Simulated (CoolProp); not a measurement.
A single-stage vapour-compression cycle with the fluid: evaporating at 284.15 K (dew point), condensing at 354.15 K (bubble point), superheat 5 K, subcooling 0 K, compressor efficiency 0.6, no pressure losses. The same conditions are run with several fluids, on thermodynamics alone (safety and materials aside).

Model: reference Helmholtz-energy equation of state of each fluid (dimethyl ether: Wu 2011; propyne: Polt 1992; vinyl chloride: Thol 2022; n-perfluorohexane: Gao 2022; the fluoroketone C6F12O (FK-5-1-12): McLinden 2015; R1234ze(E): Thol 2016), in CoolProp. The equations of Platzer and Polt are older, rougher fits.

```json
[
 {"fluid": "dimethyl ether", "cooling COP": "1.65", "pressure ratio": "[?]", "discharge temperature (K)": "400.6", "refrigerating effect (kJ/kg)": "246", "volumetric capacity (kJ/m³)": "1990"},
 {"fluid": "propyne", "cooling COP": "1.73", "pressure ratio": "[?]", "discharge temperature (K)": "[?]", "refrigerating effect (kJ/kg)": "309", "volumetric capacity (kJ/m³)": "2130"},
 {"fluid": "vinyl chloride", "cooling COP": "1.83", "pressure ratio": "6.24", "discharge temperature (K)": "[?]", "refrigerating effect (kJ/kg)": "227", "volumetric capacity (kJ/m³)": "[?]"},
 {"fluid": "n-perfluorohexane", "cooling COP": "0.913", "pressure ratio": "[?]", "discharge temperature (K)": "354.1", "refrigerating effect (kJ/kg)": "25.0", "volumetric capacity (kJ/m³)": "54.6"},
 {"fluid": "the fluoroketone C6F12O (FK-5-1-12)", "cooling COP": "0.880", "pressure ratio": "12.6", "discharge temperature (K)": "354.1", "refrigerating effect (kJ/kg)": "24.4", "volumetric capacity (kJ/m³)": "70.6"},
 {"fluid": "R1234ze(E)", "cooling COP": "[?]", "pressure ratio": "6.43", "discharge temperature (K)": "373.7", "refrigerating effect (kJ/kg)": "77.3", "volumetric capacity (kJ/m³)": "1280"}
]
```

### Question
Fill in the missing entries.

### Answer

- dimethyl ether, pressure ratio: 5.90
- propyne, pressure ratio: 6.01
- propyne, discharge temperature (K): 410.9
- vinyl chloride, discharge temperature (K): 429.1
- vinyl chloride, volumetric capacity (kJ/m³): 1580
- n-perfluorohexane, pressure ratio: 13.9
- R1234ze(E), cooling COP: 1.32

The compression ends wet for: n-perfluorohexane; the fluoroketone C6F12O (FK-5-1-12).
